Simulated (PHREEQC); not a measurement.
0.032 mol of Quartz (SiO2) reacts with 1 kg of water holding 0.036 mol NaCl at 25 °C by the database's rate law, with 0.65 m² per mol, salt factor 35. Oxygen alone is held at its pressure in air (log pO2 = -0.68). CO2 from the air is kept out. No other solid was allowed to form.

Base run: PHREEQC, ion-association model, phreeqc.dat. Each further column changes one thing. The table gives dissolved Si (mol/kgw).

| time (s) | base | surface area ten times larger | temperature from 25 to 40 °C |
|---|---|---|---|
| 62500 | 9.25e-10 | 9.24e-9 | 5.26e-9 |
| 187500 | 2.77e-9 | 2.77e-8 | 1.58e-8 |
| 250000 | 3.70e-9 | 3.70e-8 | 2.10e-8 |
| 375000 | 5.55e-9 | 5.55e-8 | 3.16e-8 |
| 500000 | 7.40e-9 | 7.39e-8 | 4.21e-8 |
| 562500 | 8.32e-9 | 8.32e-8 | 4.73e-8 |
| 687500 | 1.02e-8 | 1.02e-7 | 5.79e-8 |
| 812500 | 1.20e-8 | 1.20e-7 | 6.84e-8 |
| 875000 | 1.29e-8 | 1.29e-7 | 7.36e-8 |
| 1000000 | 1.48e-8 | 1.48e-7 | 8.42e-8 |

 At this temperature some constants are extrapolated from 25 °C, and those without enthalpy data are left unchanged.
